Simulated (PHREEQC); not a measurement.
Part of a PHREEQC output (ion-association model, wateq4f.dat) (species under 1e-09 mol/kgw left out):

```
Initial solution 1.

-----------------------------Solution composition------------------------------

	Elements           Molality       Moles

	Cs                4.100e-02   4.100e-02
	F                 7.910e-01   7.910e-01
	S(6)              1.200e-01   1.200e-01

----------------------------Description of solution----------------------------

                                       pH  =   1.035      Charge balance
                                       pe  =   4.000
                        Activity of water  =   0.986
                 Ionic strength (mol/kgw)  =   1.853e-01
                       Mass of water (kg)  =   1.000e+00
                 Total alkalinity (eq/kg)  =  -9.900e-01
                       Temperature (°C)  =  16.00
                  Electrical balance (eq)  =   7.343e-11
 Percent error, 100*(Cat-|An|)/(Cat+|An|)  =   0.00
                               Iterations  =  10
                                  Total H  = 1.120024e+02
                                  Total O  = 5.598622e+01

----------------------------Distribution of species----------------------------

                                               Log       Log       Log    mole V
   Species          Molality    Activity  Molality  Activity     Gamma  cm³/mol

   H+              1.149e-01   9.221e-02    -0.940    -1.035    -0.095      0.00
   H2O             5.551e+01   9.863e-01     1.744    -0.006     0.000     18.04
Cs            4.100e-02
   Cs+             4.100e-02   3.087e-02    -1.387    -1.510    -0.123     (0)
F             7.910e-01
   HF              2.633e-01   2.748e-01    -0.580    -0.561     0.019     (0)
   H2F2            2.591e-01   2.704e-01    -0.587    -0.568     0.019     (0)
   F-              3.252e-03   2.329e-03    -2.488    -2.633    -0.145     (0)
   HF2-            3.164e-03   2.266e-03    -2.500    -2.645    -0.145     (0)
S(6)          1.200e-01
   HSO4-           9.055e-02   6.675e-02    -1.043    -1.176    -0.132     (0)
   SO4-2           2.945e-02   8.993e-03    -1.531    -2.046    -0.515     (0)

------------------------------Saturation indices-------------------------------

  Phase               SI** log IAP   log K(289 K,   1 atm)

  H2(g)           -10.07    -13.18   -3.11  H2
  H2O(g)           -1.76     -0.01    1.75  H2O
  O2(g)           -66.21    -69.03   -2.82  O2

**For a gas, SI = log10(fugacity). Fugacity = pressure * phi / 1 atm.
  For ideal gases, phi = 1.
```

**Question.** What share of the S does its main species hold, and what mean charge does dissolved S carry?

**Answer.** HSO4- holds 75 % of the S; over all its species the charge per S is -1.25.

This is a speciation only: nothing precipitates in the calculation. wateq4f.dat counts part of the HF as a dimer, H2F2, which phreeqc.dat doesn't know; its constant is uncertain. Rows of some solids may be left out of the saturation table. The pe isn't typed and stays at its default of 4, so the indices of metals, sulfur and redox gases mean little. Solids whose constants lack an enthalpy keep their 25 °C log K in the table.
